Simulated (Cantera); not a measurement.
A perfectly stirred reactor is fed with 4.59 % C2H6, 20.1 % O2, 75.3 % N2, equivalence ratio 0.80, at 0.987 atm; it is adiabatic with a 625 K inlet, and is followed from long to short residence time, starting on the burning branch (τ in s: 0.056, 0.02, 0.0068, 0.0024, 0.00083, 0.00029, 0.0001, 3.5e-05, 1.2e-05).

Computed with Cantera and GRI-Mech 3.0 (53 species, 325 reactions).

One state of this run: T (K) = 1874; x C2H6 = 0.000112; x O2 = 0.0568; x OH = 0.00838; x H2O2 = 4.16e-7; x NO = 2.33e-5. x: mole fraction; the columns are a selection and need not sum to one.

### Question
Which value of τ (s) does it belong to?
A) 0.00029
B) 0.00083
C) 0.00010
D) 1.2e-5

### Answer
C, 0.00010
